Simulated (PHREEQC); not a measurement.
Dissolve 0.0066 mol/kgw HF, 0.012 mol/kgw NaF, 0.0026 mol/kgw (NH4)2SiF6 and 0.00018 mol/kgw H3PO4 at 25 °C. It is in equilibrium with CO2 at log p = 0 (atm). Otherwise closed; pH follows from the charge balance.

Equilibrium calculation in PHREEQC: ion-association model, phreeqc.dat.

This is a speciation only: nothing precipitates in the calculation.

**Question.** Order these F species by the share of F that they hold, largest first: HF, HF2-, SiF6-2, F-, NaF.

**Answer.** SiF6-2 (46 %), F- (35 %), HF (18 %), HF2- (1.6 %), NaF (0.18 %)

The pH is 3.40 and the ionic strength 0.0202 mol/kgw. SiF6-2 is the database's only silicon fluoride.
